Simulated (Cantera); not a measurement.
## Reactions in the system Cl-H-Li-N

Standard-state values (1 bar) from the NASA 1993 polynomials, evaluated with Cantera. Values are per mole of reaction as written; species without (g) are pure solids or liquids, kept so even where they would boil at 1 bar.

3 Li + 3 NH₄Cl + N(g) = 3 LiCl(g) + 4 NH₃(g)

```tsv
T (K)	ΔH° (kJ)	ΔS° (J/K)	ΔG° (kJ)	log10 K	condensed phases
300	-300.1	883.6	-565.2	98.40	Li(s), NH₄Cl(s)
350	-306.3	864.5	-608.9	90.87	Li(s), NH₄Cl(s)
400	-313.5	845.4	-651.6	85.09	Li(s), NH₄Cl(s)
450	-321.7	826.1	-693.4	80.49	Li(s), NH₄Cl(s)
500	-348.3	768.1	-732.4	76.51	Li(l), NH₄Cl(s)
550	-353.9	757.5	-770.5	73.18	Li(l), NH₄Cl(s)
600	-359.9	747.1	-808.2	70.35	Li(l), NH₄Cl(s)
```
